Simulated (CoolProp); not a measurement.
The fluid at 427.12 K and 0.947 MPa is throttled through a valve to 0.0869 MPa with no heat exchange. The same conditions are run with several fluids, on thermodynamics alone (safety and materials aside).

Values from CoolProp's reference Helmholtz-energy equation of state of each fluid (R142b: Lemmon 2006; c-C4F8 (RC318): Platzer 1990; propane: Lemmon 2009; R11: Jacobsen 1992; diethyl ether: Thol 2014). The equations of Platzer and Polt are older, rougher fits.

```tsv
fluid	temperature change (K)	final density (kg/m³)
R142b	-7.9	2.52
c-C4F8 (RC318)	-5.3	4.99
propane	-5.3	1.10
R11	-12.7	3.50
diethyl ether	-10.5	1.88
```
